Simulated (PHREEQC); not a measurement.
A solution holds 5.4 mol KOH, 0.15 mol CaCl2 and 1.8 mol Na2SO4 per kg of water, at 25 °C. Closed to the air; pH follows from the charge balance.

Computed with PHREEQC (Pitzer model, pitzer.dat).

Give the saturation index SI = log(IAP/K) of Syngenite (K2Ca(SO4)2:H2O), Halite (NaCl), Portlandite (Ca(OH)2), Mirabilite (Na2SO4:10H2O), before anything precipitates. Which could form?

Syngenite -0.52; Halite -1.92; Portlandite +3.47; Mirabilite -1.58. Supersaturated: Portlandite. (pH 15.36.)

In brines, pH and single-ion activities rest on the MacInnes convention.
